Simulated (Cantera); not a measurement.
An isothermal, constant-pressure homogeneous reactor starts with CH4 : H2O = 1 : 3.6 (molar parts), at 1750 K and 750 Torr.

Computed with Cantera and GRI-Mech 3.0 (53 species, 325 reactions).

One state of this run: x CH4 = 3.71e-5; x H2O = 0.368; x HCO = 1.38e-8; x CH2CO = 1.07e-9; x H2O2 = 6.78e-12. x: mole fraction; the columns are a selection and need not sum to one.

Q: Which value of t (s) does it belong to?
A. 0.142
B. 3.00
C. 0.00676
D. 0.000688

A: B, 3.00
